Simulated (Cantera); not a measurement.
An adiabatic, constant-volume homogeneous reactor starts with CH₄ : O₂ : N₂ = 1 : 2 : 14.2 (molar parts), equivalence ratio 1.0, at 1275 K and 10.0 bar.

Model: GRI-Mech 3.0 (53 species, 325 reactions), integrated in Cantera.

x: mole fraction; the columns are a selection and need not sum to one.

```tsv
t (s)	T (K)	P (bar)	x CH₄	x O₂	x C₂H₆	x H₂O₂	x CH₂CO
5.00e-6	1275	10.0	0.0581	0.116	4.85e-12	9.53e-10	<1e-12
1.13e-5	1275	10.00	0.0581	0.116	6.12e-11	4.05e-9	<1e-12
2.55e-5	1275	10.00	0.0581	0.116	8.62e-10	1.43e-8	<1e-12
5.77e-5	1275	10.00	0.0581	0.116	1.57e-8	3.86e-8	<1e-12
0.000130	1275	10.0	0.0581	0.116	3.66e-7	7.21e-8	<1e-12
0.000294	1275	10.0	0.0581	0.116	5.18e-6	9.53e-8	6.00e-11
0.000665	1276	10.0	0.0580	0.116	2.67e-5	1.70e-7	…
0.00150	1279	10.0	0.0576	0.116	0.000119	5.01e-7	…
0.00340	1458	11.5	0.0388	0.0981	0.00129	1.97e-5	…
0.00767	2631	20.8	<1e-12	0.00436	<1e-12	3.03e-7	<1e-12
0.0173	2631	20.8	<1e-12	0.00436	<1e-12	3.03e-7	<1e-12
0.0392	2631	20.8	<1e-12	0.00436	<1e-12	3.03e-7	<1e-12
0.0885	2631	20.8	<1e-12	0.00436	<1e-12	3.03e-7	<1e-12
0.200	2631	20.8	<1e-12	0.00436	<1e-12	3.03e-7	<1e-12
```

### Question
Fill in the missing entries.

### Answer

- 0.000665, x CH₂CO: 1.50e-9
- 0.00150, x CH₂CO: 3.88e-8
- 0.00340, x CH₂CO: 0.000180
